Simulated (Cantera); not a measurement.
What does this Cantera script print?

```python
import numpy as np
import cantera as ct

gas_names = """
    C CN CO CO2 C2 CCN CNC C2N2 C2O C3 C3O2 C4 C4N2 C5 N NCO NO NO2 NO3 N2 N2O O O2 O3 Si SiC SiC2 SiN
    SiO SiO2 Si2 Si2C Si2N Si3
""".split()
cond_names = """
    C(gr) Si(cr) Si(L) SiC(b) SiO2(Lqz) SiO2(hqz) SiO2(L) Si2N2O(s) Si3N4(a)
""".split()


def load(file, names, dense=False):
    # The tables refer to 1 bar. Condensed volumes are neglected.
    table = {s.name: s for s in ct.Species.list_from_file(file)}
    out = []
    for n in names:
        d = dict(table[n].input_data)
        d["thermo"] = dict(d["thermo"], **{"reference-pressure": 1e5})
        if dense:
            d["equation-of-state"] = {"model": "constant-volume", "density": "1e6 g/cm^3"}
        out.append(ct.Species.from_dict(d))
    return out


gas = ct.Solution(thermo="ideal-gas", species=load("nasa_gas.yaml", gas_names))
cond = {s.name: ct.Solution(thermo="fixed-stoichiometry", species=[s], name=s.name)
        for s in load("nasa_condensed.yaml", cond_names, dense=True)}
atoms = {
    'SiC': {'Si': 1, 'C': 1},
    'CO2': {'C': 1, 'O': 2},
    'N2': {'N': 2},
}
top_T = {'C(gr)': 4500, 'SiC(b)': 3050, 'Si2N2O(s)': 2100, 'Si3N4(a)': 2400}  # K; cautious upper limits of use, not melting points


def equilibrate(T, P, feed):
    n = {}
    for name, mol in feed.items():
        for a, k in atoms[name].items():
            n[a] = n.get(a, 0.0) + k * mol
    gas.TPX = T, P, n
    mass = sum(n.values()) * gas.mean_molecular_weight
    gas.equilibrate("TP")
    valid = [c for c in cond.values() if c.min_temp <= T <= top_T.get(c.name, c.max_temp)]
    mix = ct.Mixture([(gas, mass / gas.mean_molecular_weight)] + [(c, 0.0) for c in valid])
    mix.T, mix.P = T, P
    mix.equilibrate("TP", solver="vcs", rtol=1e-11, max_steps=5000)
    return mix


results = []
feed = {'SiC': 1, 'CO2': 0.051, 'N2': 11}  # mol
for P in [0.1, 1.5, 22, 320, 4600, 68000, 1000000]:
    for T in [1023, 1048, 1073, 1098, 1123, 1148, 1173, 1198, 1223, 1248, 1273, 1298, 1323, 1348]:
        mix = equilibrate(T, P, feed)
        results.append((T, P, feed, dict(zip(mix.species_names, mix.species_moles))))

for T, P, feed, n in results:
    print(f"{T:7g} {P:10.4g}  " + (" + ".join(c for c in cond_names if n.get(c, 0) > 1e-12) or "gas only"))
```

It prints:

```
   1023        0.1  C(gr) + SiC(b) + Si2N2O(s)
   1048        0.1  C(gr) + SiC(b) + Si2N2O(s)
   1073        0.1  C(gr) + SiC(b) + Si2N2O(s)
   1098        0.1  C(gr) + SiC(b) + Si2N2O(s)
   1123        0.1  SiC(b) + Si2N2O(s)
   1148        0.1  SiC(b) + Si2N2O(s)
   1173        0.1  SiC(b) + Si2N2O(s)
   1198        0.1  SiC(b) + Si2N2O(s)
   1223        0.1  SiC(b) + Si2N2O(s)
   1248        0.1  SiC(b) + Si2N2O(s)
   1273        0.1  SiC(b)
   1298        0.1  SiC(b)
   1323        0.1  SiC(b)
   1348        0.1  SiC(b)
   1023        1.5  C(gr) + Si2N2O(s) + Si3N4(a)
   1048        1.5  C(gr) + Si2N2O(s) + Si3N4(a)
   1073        1.5  C(gr) + SiC(b) + Si2N2O(s)
   1098        1.5  C(gr) + SiC(b) + Si2N2O(s)
   1123        1.5  C(gr) + SiC(b) + Si2N2O(s)
   1148        1.5  C(gr) + SiC(b) + Si2N2O(s)
   1173        1.5  C(gr) + SiC(b) + Si2N2O(s)
   1198        1.5  SiC(b) + Si2N2O(s)
   1223        1.5  SiC(b) + Si2N2O(s)
   1248        1.5  SiC(b) + Si2N2O(s)
   1273        1.5  SiC(b) + Si2N2O(s)
   1298        1.5  SiC(b) + Si2N2O(s)
   1323        1.5  SiC(b) + Si2N2O(s)
   1348        1.5  SiC(b) + Si2N2O(s)
   1023         22  C(gr) + Si2N2O(s) + Si3N4(a)
   1048         22  C(gr) + Si2N2O(s) + Si3N4(a)
   1073         22  C(gr) + Si2N2O(s) + Si3N4(a)
   1098         22  C(gr) + Si2N2O(s) + Si3N4(a)
   1123         22  C(gr) + Si2N2O(s) + Si3N4(a)
   1148         22  C(gr) + Si2N2O(s) + Si3N4(a)
   1173         22  C(gr) + SiC(b) + Si2N2O(s)
   1198         22  C(gr) + SiC(b) + Si2N2O(s)
   1223         22  C(gr) + SiC(b) + Si2N2O(s)
   1248         22  C(gr) + SiC(b) + Si2N2O(s)
   1273         22  C(gr) + SiC(b) + Si2N2O(s)
   1298         22  SiC(b) + Si2N2O(s)
   1323         22  SiC(b) + Si2N2O(s)
   1348         22  SiC(b) + Si2N2O(s)
   1023        320  C(gr) + Si2N2O(s) + Si3N4(a)
   1048        320  C(gr) + Si2N2O(s) + Si3N4(a)
   1073        320  C(gr) + Si2N2O(s) + Si3N4(a)
   1098        320  C(gr) + Si2N2O(s) + Si3N4(a)
   1123        320  C(gr) + Si2N2O(s) + Si3N4(a)
   1148        320  C(gr) + Si2N2O(s) + Si3N4(a)
   1173        320  C(gr) + Si2N2O(s) + Si3N4(a)
   1198        320  C(gr) + Si2N2O(s) + Si3N4(a)
   1223        320  C(gr) + Si2N2O(s) + Si3N4(a)
   1248        320  C(gr) + Si2N2O(s) + Si3N4(a)
   1273        320  C(gr) + Si2N2O(s) + Si3N4(a)
   1298        320  C(gr) + Si2N2O(s) + Si3N4(a)
   1323        320  C(gr) + SiC(b) + Si2N2O(s)
   1348        320  C(gr) + SiC(b) + Si2N2O(s)
   1023       4600  C(gr) + Si2N2O(s) + Si3N4(a)
   1048       4600  C(gr) + Si2N2O(s) + Si3N4(a)
   1073       4600  C(gr) + Si2N2O(s) + Si3N4(a)
   1098       4600  C(gr) + Si2N2O(s) + Si3N4(a)
   1123       4600  C(gr) + Si2N2O(s) + Si3N4(a)
   1148       4600  C(gr) + Si2N2O(s) + Si3N4(a)
   1173       4600  C(gr) + Si2N2O(s) + Si3N4(a)
   1198       4600  C(gr) + Si2N2O(s) + Si3N4(a)
   1223       4600  C(gr) + Si2N2O(s) + Si3N4(a)
   1248       4600  C(gr) + Si2N2O(s) + Si3N4(a)
   1273       4600  C(gr) + Si2N2O(s) + Si3N4(a)
   1298       4600  C(gr) + Si2N2O(s) + Si3N4(a)
   1323       4600  C(gr) + Si2N2O(s) + Si3N4(a)
   1348       4600  C(gr) + Si2N2O(s) + Si3N4(a)
   1023    6.8e+04  C(gr) + Si2N2O(s) + Si3N4(a)
   1048    6.8e+04  C(gr) + Si2N2O(s) + Si3N4(a)
   1073    6.8e+04  C(gr) + Si2N2O(s) + Si3N4(a)
   1098    6.8e+04  C(gr) + Si2N2O(s) + Si3N4(a)
   1123    6.8e+04  C(gr) + Si2N2O(s) + Si3N4(a)
   1148    6.8e+04  C(gr) + Si2N2O(s) + Si3N4(a)
   1173    6.8e+04  C(gr) + Si2N2O(s) + Si3N4(a)
   1198    6.8e+04  C(gr) + Si2N2O(s) + Si3N4(a)
   1223    6.8e+04  C(gr) + Si2N2O(s) + Si3N4(a)
   1248    6.8e+04  C(gr) + Si2N2O(s) + Si3N4(a)
   1273    6.8e+04  C(gr) + Si2N2O(s) + Si3N4(a)
   1298    6.8e+04  C(gr) + Si2N2O(s) + Si3N4(a)
   1323    6.8e+04  C(gr) + Si2N2O(s) + Si3N4(a)
   1348    6.8e+04  C(gr) + Si2N2O(s) + Si3N4(a)
   1023      1e+06  C(gr) + Si2N2O(s) + Si3N4(a)
   1048      1e+06  C(gr) + Si2N2O(s) + Si3N4(a)
   1073      1e+06  C(gr) + Si2N2O(s) + Si3N4(a)
   1098      1e+06  C(gr) + Si2N2O(s) + Si3N4(a)
   1123      1e+06  C(gr) + Si2N2O(s) + Si3N4(a)
   1148      1e+06  C(gr) + Si2N2O(s) + Si3N4(a)
   1173      1e+06  C(gr) + Si2N2O(s) + Si3N4(a)
   1198      1e+06  C(gr) + Si2N2O(s) + Si3N4(a)
   1223      1e+06  C(gr) + Si2N2O(s) + Si3N4(a)
   1248      1e+06  C(gr) + Si2N2O(s) + Si3N4(a)
   1273      1e+06  C(gr) + Si2N2O(s) + Si3N4(a)
   1298      1e+06  C(gr) + Si2N2O(s) + Si3N4(a)
   1323      1e+06  C(gr) + Si2N2O(s) + Si3N4(a)
   1348      1e+06  C(gr) + Si2N2O(s) + Si3N4(a)
```

These are equilibrium values from Cantera (NASA tables, ideal gas, pure condensed phases), not measurements of a reactor. N2 is the only nitrogen source here; it is nearly inert below about 1500 K, so the nitride shown seldom forms there in practice. Mutual solubility and eutectic melting of coexisting phases are not modelled.
